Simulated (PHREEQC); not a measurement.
Part of a PHREEQC output (ion-association model, phreeqc.dat) (species under 1e-09 mol/kgw left out):

```
Initial solution 1.

-----------------------------Solution composition------------------------------

	Elements           Molality       Moles

	F                 1.654e-01   1.654e-01
	N(-3)             3.480e-02   3.480e-02
	P                 2.400e-03   2.400e-03
	Si                9.400e-03   9.400e-03

----------------------------Description of solution----------------------------

                                       pH  =   2.307      Charge balance
                                       pe  =   4.000
    Specific Conductance (µS/cm,  20°C)  = 4259
                        Density (g/cm³)  =   1.00033
                               Volume (L)  =   1.00404
                        Activity of water  =   0.997
                 Ionic strength (mol/kgw)  =   4.997e-02
                       Mass of water (kg)  =   1.000e+00
                 Total alkalinity (eq/kg)  =  -1.330e-01
                       Temperature (°C)  =  20.00
                  Electrical balance (eq)  =  -1.250e-12
 Percent error, 100*(Cat-|An|)/(Cat+|An|)  =  -0.00
                               Iterations  =  16
                                  Total H  = 1.112518e+02
                                  Total O  = 5.551582e+01

----------------------------Distribution of species----------------------------

                                               Log       Log       Log    mole V
   Species          Molality    Activity  Molality  Activity     Gamma  cm³/mol

   H+              5.767e-03   4.930e-03    -2.239    -2.307    -0.068      0.00
   H2O             5.551e+01   9.973e-01     1.744    -0.001     0.000     18.05
F             1.654e-01
   HF              8.400e-02   8.497e-02    -1.076    -1.071     0.005     12.26
   F-              1.545e-02   1.256e-02    -1.811    -1.901    -0.090     -1.21
   SiF6-2          9.400e-03   4.387e-03    -2.027    -2.358    -0.331     42.92
   HF2-            4.775e-03   3.928e-03    -2.321    -2.406    -0.085     21.98
N(-3)         3.480e-02
   NH4+            3.480e-02   2.793e-02    -1.458    -1.554    -0.096     17.94
   NH3             2.228e-09   2.254e-09    -8.652    -8.647     0.005     24.19
P             2.400e-03
   H2PO4-          1.538e-03   1.276e-03    -2.813    -2.894    -0.081     33.54
   H3PO4           8.619e-04   8.719e-04    -3.065    -3.060     0.005     47.12
   HPO4-2          3.347e-08   1.562e-08    -7.475    -7.806    -0.331      7.54
Si            9.400e-03
   SiF6-2          9.400e-03   4.387e-03    -2.027    -2.358    -0.331     42.92

------------------------------Saturation indices-------------------------------

  Phase               SI** log IAP   log K(293 K,   1 atm)

  Chalcedony       -8.50    -12.11   -3.61  SiO2
  H2(g)           -12.65    -15.74   -3.09  H2
  H2O(g)           -1.63     -0.00    1.63  H2O
  NH3(g)          -10.55     -8.65    1.90  NH3
  O2(g)           -59.68    -62.54   -2.85  O2
  Quartz           -8.05    -12.11   -4.06  SiO2
  SiO2(a)          -9.36    -12.11   -2.75  SiO2

**For a gas, SI = log10(fugacity). Fugacity = pressure * phi / 1 atm.
  For ideal gases, phi = 1.
```

Question: What share of the P does its main species hold, and what mean charge does dissolved P carry?

Answer: H2PO4- holds 64 % of the P; over all its species the charge per P is -0.64.

Precipitation was switched off in this run. Species that the database lacks are ignored. SiF6-2 is the database's only silicon fluoride. Rows of some solids may be left out of the saturation table. The pe isn't typed and stays at its default of 4, so the indices of metals, sulfur and redox gases mean little. The printed conductance leaves out ions that have no diffusion coefficient in the database.
